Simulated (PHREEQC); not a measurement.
Metal-bearing waste water: an equilibrium model

Dissolve 0.63 mmol/kgw FeCl3, 1.4 mmol/kgw Na2SeO4, 0.26 mmol/kgw NaF and 0.12 mmol/kgw Na2SO4 at 25 °C. Closed to the air; pH follows from the charge balance.

Model: ion-association model, wateq4f.dat, run in PHREEQC.

**Question.** Give the saturation index SI = log(IAP/K) of Jarosite-Na (NaFe3(SO4)2(OH)6), Hematite (Fe2O3), before anything precipitates. Which could form?

**Answer.** Jarosite-Na -0.20; Hematite +14.23. Supersaturated: Hematite. (pH 3.35.)

Fluoro complexes past AlF4- and FeF3 are missing from the database.

A positive SI says that a solid can form, not how fast.
